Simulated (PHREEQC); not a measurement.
Dissolve 0.0043 mol/kgw Cu(BF4)2 and 0.0062 mol/kgw H2SO4 at 25 °C. Closed to the air; pH follows from the charge balance.

Equilibrium calculation in PHREEQC: ion-association model, wateq4f.dat.

### Question
Give the saturation index SI = log(IAP/K) of CuF2:2H2O (CuF2:2H2O), Chalcanthite (CuSO4:5H2O), before anything precipitates. Which could form?

### Answer
CuF2:2H2O -4.88; Chalcanthite -2.77. All of them are undersaturated. (pH 2.07.)

Real BF4- forms and hydrolyses slowly; the run takes it at equilibrium.
